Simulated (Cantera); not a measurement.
Cantera run:

```python
import numpy as np
import cantera as ct

gas_names = """
    C CCL CCL2 CCL3 CCL4 C2 C2CL2 C2CL4 C2CL6 C3 C4 C5 CL CL2
""".split()
cond_names = """
    C(gr)
""".split()


# ... load() reads the species with a 1 bar reference pressure and builds the phases ...
atoms = {
    'CCl4': {'C': 1, 'CL': 4},
}
top_T = {'C(gr)': 4500}  # K; cautious upper limits of use, not melting points


# ... equilibrate(T, P, feed) seeds the gas with the atoms and calls Mixture.equilibrate('TP', solver="vcs", rtol=1e-11, max_steps=5000) ...
results = []
feed = {'CCl4': 1}  # mol
P = 133.322  # Pa
for T in [2625, 2650, 2675, 2700, 2725, 2750, 2775]:
    mix = equilibrate(T, P, feed)
    results.append((T, P, feed, dict(zip(mix.species_names, mix.species_moles))))

top = {s: max(r[3][s] / sum(r[3][g] for g in gas_names) for r in results) for s in gas_names}
cols = sorted((s for s in top if top[s] > 1e-06), key=lambda s: -top[s])[:5]
seen = [c for c in cond_names if any(r[3].get(c, 0) > 1e-12 for r in results)]
print("log10 of partial pressures in bar; condensed amounts in mol")
print(f"{'T/K':>10s}" + "".join(f"{s[:9]:>10s}" for s in cols + seen))
for T, P, feed, n in results:
    ng = sum(n[g] for g in gas_names)
    print(f"{T:10.4g}" + "".join(f"{np.log10(max(n[s] / ng * P / 1e5, 1e-99)):10.3f}" for s in cols)
          + "".join(f"{n.get(c, 0):10.4g}" for c in seen))
```

It prints:

```
log10 of partial pressures in bar; condensed amounts in mol
       T/K        CL        C3         C        C2        C5     C(gr)
      2625    -2.877    -5.500    -6.068    -6.526    -7.802    0.9668
      2650    -2.877    -5.349    -5.934    -6.372    -7.608     0.953
      2675    -2.878    -5.201    -5.803    -6.222    -7.418    0.9339
      2700    -2.879    -5.056    -5.674    -6.074    -7.232    0.9075
      2725    -2.880    -4.913    -5.547    -5.930    -7.049    0.8712
      2750    -2.882    -4.773    -5.423    -5.787    -6.869    0.8216
      2775    -2.885    -4.635    -5.301    -5.648    -6.693    0.7539
```

Method: chemical equilibrium by Gibbs-energy minimisation in Cantera with the NASA 1993 tables (ideal gas, pure condensed phases). The tables' values for CCl are old estimates; treat these amounts as uncertain.
